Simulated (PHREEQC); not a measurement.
PHREEQC input (ion-association model, phreeqc.dat):

```
SOLUTION 1
  temp 20
  units mol/kgw
  pH 7 charge
  K 0.11
  C(4) 1.6e-05
END
```

Output (species under 1e-12 mol/kgw left out):

```
Initial solution 1.

-----------------------------Solution composition------------------------------

	Elements           Molality       Moles

	C(4)              1.600e-05   1.600e-05
	K                 1.100e-01   1.100e-01

----------------------------Description of solution----------------------------

                                       pH  =  13.086      Charge balance
                                       pe  =   4.000
    Specific Conductance (µS/cm,  20°C)  = 22002
                        Density (g/cm³)  =   1.00380
                               Volume (L)  =   1.00237
                        Activity of water  =   0.996
                 Ionic strength (mol/kgw)  =   1.100e-01
                       Mass of water (kg)  =   1.000e+00
                 Total alkalinity (eq/kg)  =   1.100e-01
                       Total CO2 (mol/kg)  =   1.600e-05
                       Temperature (°C)  =  20.00
                  Electrical balance (eq)  =  -1.485e-15
 Percent error, 100*(Cat-|An|)/(Cat+|An|)  =  -0.00
                               Iterations  =  10
                                  Total H  = 1.111224e+02
                                  Total O  = 5.561623e+01

----------------------------Distribution of species----------------------------

                                               Log       Log       Log    mole V
   Species          Molality    Activity  Molality  Activity     Gamma  cm³/mol

   OH-             1.100e-01   8.313e-02    -0.959    -1.080    -0.122     -3.94
   H2O             5.551e+01   9.963e-01     1.744    -0.002     0.000     18.05
C(4)          1.600e-05
   CO3-2           1.598e-05   6.038e-06    -4.796    -5.219    -0.423     -4.57
   HCO3-           1.500e-08   1.176e-08    -7.824    -7.930    -0.106     24.82
K             1.100e-01
   K+              1.100e-01   8.347e-02    -0.959    -1.078    -0.120      9.07

------------------------------Saturation indices-------------------------------

  Phase               SI** log IAP   log K(293 K,   1 atm)

  CO2(g)          -13.22    -14.63   -1.41  CO2
  H2(g)           -34.21    -37.30   -3.09  H2
  H2O(g)           -1.64     -0.00    1.63  H2O
  O2(g)           -16.57    -19.42   -2.85  O2

**For a gas, SI = log10(fugacity). Fugacity = pressure * phi / 1 atm.
  For ideal gases, phi = 1.
```

No solid was allowed to form. Species that the database lacks are ignored. Rows of some solids may be left out of the saturation table. The pe isn't typed and stays at its default of 4, so the indices of metals, sulfur and redox gases mean little.
